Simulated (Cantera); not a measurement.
An isothermal, constant-pressure homogeneous reactor starts with C₂H₆ : O₂ : N₂ = 0.0038 : 0.0022 : 1 (molar parts), equivalence ratio 6.0, at 1100 K and 975 Torr. Integrator tolerance rtol = 1e-08.

Cantera simulation using GRI-Mech 3.0 (53 species, 325 reactions); the numbers are that mechanism's predictions, not measurements. GRI-Mech 3.0 stops at C3 and has no aromatics, soot or wall deposition, so with more carbon than oxygen in the feed, carbon stays in small species such as C2H2 where larger ones or solid carbon would form.

Q: What does this change do: pressure from 975 Torr to 14300 Torr?

A: 
| quantity | before | after |
|---|---|---|
| x(C₂H₆) at 3.00 s | 5.56e-6 (gas-phase equilibrium 1.04e-7) | 6.35e-5 (gas-phase equilibrium 5.54e-7) |
| x(O₂) at 3.00 s | 5.92e-6 (gas-phase equilibrium <1e-12) | <1e-12 (gas-phase equilibrium <1e-12) |
| x(NO₂) at 3.00 s | <1e-12 (gas-phase equilibrium <1e-12) | <1e-12 (gas-phase equilibrium <1e-12) |
| x(HCN) at 3.00 s | 9.91e-10 (gas-phase equilibrium 0.00165) | 3.75e-11 (gas-phase equilibrium 0.000356) |
| x(CO₂) at 3.00 s | 5.19e-5 (gas-phase equilibrium 3.94e-9) | 6.49e-5 (gas-phase equilibrium 2.28e-7) |
| x(N₂O) at 3.00 s | 1.34e-9 (gas-phase equilibrium <1e-12) | 3.25e-9 (gas-phase equilibrium <1e-12) |
| x(CH₂CO) at 3.00 s | 3.65e-6 (gas-phase equilibrium 1.96e-10) | 1.43e-7 (gas-phase equilibrium 5.30e-10) |
The pressure lies above the range GRI-Mech 3.0 was tuned for (to about 10 atm).
